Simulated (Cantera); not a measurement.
## Reactions in the system H-N-O-V

Standard-state values (1 bar) from the NASA 1993 polynomials, evaluated with Cantera. Values are per mole of reaction as written; species without (g) are pure solids or liquids, kept so even where they would boil at 1 bar. VN, VO: taken at fixed stoichiometry.

VO + 2 N(g) → N2O(g) + V

```tsv
T (K)	ΔH° (kJ)	ΔS° (J/K)	ΔG° (kJ)	log10 K
423	-434.8	-104.6	-390.5	48.22
498	-436.4	-108.1	-382.5	40.12
573	-437.9	-110.9	-374.3	34.12
648	-439.3	-113.3	-365.9	29.50
723	-440.7	-115.3	-357.4	25.82
798	-442.0	-117.0	-348.6	22.82
873	-443.3	-118.6	-339.8	20.33
948	-444.6	-120.0	-330.9	18.23
1023	-445.9	-121.3	-321.8	16.43
1098	-447.1	-122.5	-312.7	14.87
1173	-448.4	-123.5	-303.4	13.51
```

3 H2(g) + 2 VN + 2 V2O3 → 2 NH3(g) + 6 VO

```
T (K)  ΔH° (kJ)  ΔS° (J/K)  ΔG° (kJ)  log10 K
-----  --------  ---------  --------  -------
423       185.2      -54.4     208.2   -25.71
498       182.6      -60.0     212.5   -22.29
573       180.3      -64.5     217.2   -19.80
648       178.3      -67.7     222.2   -17.91
723       176.7      -70.0     227.3   -16.42
798       175.6      -71.5     232.7   -15.23
873       174.9      -72.3     238.1   -14.24
948       174.6      -72.6     243.5   -13.42
1023      174.7      -72.6     248.9   -12.71
1098      175.0      -72.3     254.4   -12.10
1173      175.6      -71.7     259.8   -11.57
```
